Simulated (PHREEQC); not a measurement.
0.091 mol of Quartz (SiO2) reacts with 1 kg of water at 25 °C by the database's rate law, with 5.5 m² per mol, salt factor 1. O2 is buffered at 0.21 atm. No CO2 enters from the air. No other solid was allowed to form.

Model: ion-association model, phreeqc.dat, run in PHREEQC.

```
time (s)    pH  dissolved Si (mol/kgw)  SI of Quartz
--------  ----  ----------------------  ------------
6250000   7.00                 6.35e-8         -3.22
1.25e7    7.00                 1.27e-7         -2.92
1.88e7    7.00                 1.90e-7         -2.74
2.50e7    7.00                 2.54e-7         -2.62
3.12e7    7.00                 3.17e-7         -2.52
3.75e7    7.00                 3.81e-7         -2.44
4.38e7    7.00                 4.44e-7         -2.37
5.00e7    7.00                 5.07e-7         -2.32
5.62e7    7.00                 5.70e-7         -2.26
6.25e7    7.00                 6.33e-7         -2.22
6.88e7    7.00                 6.97e-7         -2.18
7.50e7    6.99                 7.60e-7         -2.14
8.12e7    6.99                 8.23e-7         -2.10
8.75e7    6.99                 8.86e-7         -2.07
9.38e7    6.99                 9.49e-7         -2.04
1.00e8    6.99                 1.01e-6         -2.02
```
